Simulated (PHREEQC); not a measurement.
Solution (25 °C): 4.2 mmol/kgw NiSO4 and 7.4 mmol/kgw H3AsO3. Closed to the air; pH follows from the charge balance.

Equilibrium calculation in PHREEQC: ion-association model, wateq4f.dat.

Precipitation was switched off in this run.

Question: Estimate the pH, ionic strength.

Answer: pH 5.67; ionic strength 0.0134 mol/kgw.

Question: In which forms is Ni present?

Answer: Ni+2 80 %, NiSO4 20 % of the Ni.
